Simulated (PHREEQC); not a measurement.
Dissolve 0.1 mol/kgw (CH3)4NF, 0.00036 mol/kgw K2SiO3 and 0.0045 mol/kgw Na2CO3 at 25 °C. Closed to the air; pH follows from the charge balance.

Computed with PHREEQC (ion-association model, phreeqc.dat).

**Question.** Give the saturation index SI = log(IAP/K) of Quartz (SiO2), SiO2(a) (SiO2), Chalcedony (SiO2), before anything precipitates. Which could form?

**Answer.** Quartz -0.62; SiO2(a) -1.89; Chalcedony -1.05. All of them are undersaturated. (pH 10.84.)

(CH3)4N+ isn't in the database: it is added as a free cation with an ion size of 4 Å. SiF6-2 is the database's only silicon fluoride.
